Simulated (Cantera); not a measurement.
A perfectly stirred reactor is fed with C2H4 : O2 : N2 = 0.006 : 0.0089 : 1 (molar parts), at 7500 Torr; it is held at 1050 K, and followed from long to short residence time.

Detailed kinetics in Cantera: GRI-Mech 3.0 (53 species, 325 reactions). GRI-Mech 3.0 was tuned for natural gas; its chemistry of ethylene as a main component is partial and can be far from experiment.

```json
[
 {"quantity": "x(C2H4) at τ = 8.70 s", "before": "0.000751", "after": "4.58e-5"},
 {"quantity": "x(O2) at τ = 8.70 s", "before": "0.000140", "after": "4.93e-5"},
 {"quantity": "x(CH2CO) at τ = 8.70 s", "before": "2.95e-5", "after": "2.08e-6"},
 {"quantity": "x(HCO) at τ = 8.70 s", "before": "1.42e-10", "after": "4.08e-11"},
 {"quantity": "x(H) at τ = 8.70 s", "before": "3.14e-8", "after": "2.74e-7"},
 {"quantity": "x(C2H4) at τ = 0.120 s", "before": "0.00160", "after": "0.000198"},
 {"quantity": "x(O2) at τ = 0.120 s", "before": "0.00108", "after": "0.000363"},
 {"quantity": "x(CH2CO) at τ = 0.120 s", "before": "0.000127", "after": "2.27e-5"},
 {"quantity": "x(HCO) at τ = 0.120 s", "before": "6.16e-9", "after": "8.53e-10"},
 {"quantity": "x(H) at τ = 0.120 s", "before": "2.28e-7", "after": "1.99e-6"}
]
```

Name the change that produced these shifts.
(A) pressure from 7500 Torr to 668 Torr
(B) temperature 1050 to 948 K
(C) temperature 1050 to 1425 K
(D) C2H4 0.006 to 0.016 parts

C, temperature 1050 to 1425 K
